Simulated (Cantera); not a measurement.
A counterflow diffusion flame at 0.450 bar, nozzles 20 mm apart: fuel side 100 % C₂H₆ at 473 K, oxidiser side 18.0 % O₂, 82.0 % N₂ at 500 K, fuel mass flux 1.2 times the oxidiser's; mixture-averaged transport, no radiation.

Cantera simulation using GRI-Mech 3.0 (53 species, 325 reactions); the numbers are that mechanism's predictions, not measurements. GRI-Mech 3.0 has no aromatics or soot, which form on the fuel side of real flames. The maximum strain rate includes the flame's own expansion and is several times the mean.

x: mole fraction; the columns are a selection and need not sum to one.

```json
[
 {"oxidiser flux (kg/m²/s)": "0.11", "max strain (1/s)": "207", "mean strain (1/s)": "36.9", "T max (K)": "1873", "peak x OH": "0.00580", "peak x H": "0.00611", "peak x NO": "0.000140", "peak x CO": "0.0533", "peak x C₂H₂": "0.0307"},
 {"oxidiser flux (kg/m²/s)": "0.14", "max strain (1/s)": "255", "mean strain (1/s)": "46.9", "T max (K)": "1857", "peak x OH": "0.00564", "peak x H": "0.00625", "peak x NO": "0.000127", "peak x CO": "0.0533", "peak x C₂H₂": "0.0291"},
 {"oxidiser flux (kg/m²/s)": "0.17", "max strain (1/s)": "303", "mean strain (1/s)": "57.0", "T max (K)": "1846", "peak x OH": "0.00552", "peak x H": "0.00635", "peak x NO": "0.000116", "peak x CO": "0.0536", "peak x C₂H₂": "0.0279"},
 {"oxidiser flux (kg/m²/s)": "0.21", "max strain (1/s)": "…", "mean strain (1/s)": "70.4", "T max (K)": "1834", "peak x OH": "0.00537", "peak x H": "0.00643", "peak x NO": "…", "peak x CO": "0.0540", "peak x C₂H₂": "0.0265"},
 {"oxidiser flux (kg/m²/s)": "0.26", "max strain (1/s)": "442", "mean strain (1/s)": "87.1", "T max (K)": "1820", "peak x OH": "0.00517", "peak x H": "0.00645", "peak x NO": "9.11e-5", "peak x CO": "0.0546", "peak x C₂H₂": "0.0248"},
 {"oxidiser flux (kg/m²/s)": "0.32", "max strain (1/s)": "531", "mean strain (1/s)": "107", "T max (K)": "1804", "peak x OH": "0.00495", "peak x H": "0.00643", "peak x NO": "7.79e-5", "peak x CO": "0.0554", "peak x C₂H₂": "0.0230"},
 {"oxidiser flux (kg/m²/s)": "0.4", "max strain (1/s)": "648", "mean strain (1/s)": "134", "T max (K)": "1785", "peak x OH": "0.00467", "peak x H": "0.00633", "peak x NO": "6.33e-5", "peak x CO": "0.0566", "peak x C₂H₂": "0.0209"},
 {"oxidiser flux (kg/m²/s)": "0.5", "max strain (1/s)": "790", "mean strain (1/s)": "168", "T max (K)": "1763", "peak x OH": "0.00433", "peak x H": "0.00611", "peak x NO": "4.84e-5", "peak x CO": "0.0582", "peak x C₂H₂": "0.0183"},
 {"oxidiser flux (kg/m²/s)": "0.61", "max strain (1/s)": "941", "mean strain (1/s)": "204", "T max (K)": "1738", "peak x OH": "0.00394", "peak x H": "0.00577", "peak x NO": "3.50e-5", "peak x CO": "0.0600", "peak x C₂H₂": "0.0157"},
 {"oxidiser flux (kg/m²/s)": "0.76", "max strain (1/s)": "…", "mean strain (1/s)": "255", "T max (K)": "1696", "peak x OH": "…", "peak x H": "…", "peak x NO": "…", "peak x CO": "0.0622", "peak x C₂H₂": "…"}
]
```

Fill in the missing entries.


- 0.21, max strain (1/s): 366
- 0.21, peak x NO: 0.000104
- 0.76, max strain (1/s): 1130
- 0.76, peak x OH: 0.00332
- 0.76, peak x H: 0.00505
- 0.76, peak x NO: 1.96e-5
- 0.76, peak x C₂H₂: 0.0119
